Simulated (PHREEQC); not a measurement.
**Polishing slurry liquid (model solution)**

Dissolve 0.26 mol H2SO4, 0.00099 mol Fe(NO3)3 and 0.019 mol CO2 per kg of water at 16 °C. Closed to the air; pH follows from the charge balance.

The numbers come from PHREEQC with the ion-association model, wateq4f.dat.

Question: Give the saturation index SI = log(IAP/K) of Goethite (FeOOH), Hematite (Fe2O3), before anything precipitates. Which could form?

Answer: Goethite -2.90; Hematite -3.83. All of them are undersaturated. (pH 0.64.)

A positive SI says that a solid can form, not how fast.
